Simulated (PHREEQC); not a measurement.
PHREEQC input (ion-association model, phreeqc.dat):

```
SOLUTION 1
  temp 16
  units mol/kgw
  pH 7 charge
  Cl 0.0628
  Mg 0.0029
  C(4) 0.0039
  Na 0.057
END
```

Output (species under 1e-08 mol/kgw left out):

```
Initial solution 1.

-----------------------------Solution composition------------------------------

	Elements           Molality       Moles

	C(4)              3.900e-03   3.900e-03
	Cl                6.280e-02   6.280e-02
	Mg                2.900e-03   2.900e-03
	Na                5.700e-02   5.700e-02

----------------------------Description of solution----------------------------

                                       pH  =   4.394      Charge balance
                                       pe  =   4.000
    Specific Conductance (µS/cm,  16°C)  = 5459
                        Density (g/cm³)  =   1.00162
                               Volume (L)  =   1.00216
                        Activity of water  =   0.998
                 Ionic strength (mol/kgw)  =   6.575e-02
                       Mass of water (kg)  =   1.000e+00
                 Total alkalinity (eq/kg)  =  -4.513e-14
                       Total CO2 (mol/kg)  =   3.900e-03
                       Temperature (°C)  =  16.00
                  Electrical balance (eq)  =  -2.631e-12
 Percent error, 100*(Cat-|An|)/(Cat+|An|)  =  -0.00
                               Iterations  =   8
                                  Total H  = 1.110125e+02
                                  Total O  = 5.551406e+01

----------------------------Distribution of species----------------------------

                                               Log       Log       Log    mole V
   Species          Molality    Activity  Molality  Activity     Gamma  cm³/mol

   H+              4.778e-05   4.035e-05    -4.321    -4.394    -0.073      0.00
   H2O             5.551e+01   9.978e-01     1.744    -0.001     0.000     18.04
C(4)          3.900e-03
   CO2             3.852e-03   3.911e-03    -2.414    -2.408     0.007     33.98
   HCO3-           4.606e-05   3.755e-05    -4.337    -4.425    -0.089     24.25
   NaHCO3          1.014e-06   1.030e-06    -5.994    -5.987     0.007      1.80
   MgHCO3+         7.055e-07   5.649e-07    -6.152    -6.248    -0.096      5.32
   (CO2)2          2.022e-07   2.053e-07    -6.694    -6.688     0.007     67.96
Cl            6.280e-02
   Cl-             6.280e-02   5.015e-02    -1.202    -1.300    -0.098     17.92
Mg            2.900e-03
   Mg+2            2.899e-03   1.327e-03    -2.538    -2.877    -0.340    -20.95
   MgHCO3+         7.055e-07   5.649e-07    -6.152    -6.248    -0.096      5.32
Na            5.700e-02
   Na+             5.700e-02   4.627e-02    -1.244    -1.335    -0.091     -1.70
   NaHCO3          1.014e-06   1.030e-06    -5.994    -5.987     0.007      1.80

------------------------------Saturation indices-------------------------------

  Phase               SI** log IAP   log K(289 K,   1 atm)

  CO2(g)           -1.05     -2.41   -1.35  CO2
  H2(g)           -16.82    -19.90   -3.08  H2
  H2O(g)           -1.74     -0.00    1.74  H2O
  Halite           -4.20     -2.63    1.56  NaCl
  O2(g)           -52.76    -55.58   -2.82  O2

**For a gas, SI = log10(fugacity). Fugacity = pressure * phi / 1 atm.
  For ideal gases, phi = 1.
```

Precipitation was switched off in this run. Rows of some solids may be left out of the saturation table. The pe isn't typed and stays at its default of 4, so the indices of metals, sulfur and redox gases mean little. Solids whose constants lack an enthalpy keep their 25 °C log K in the table.
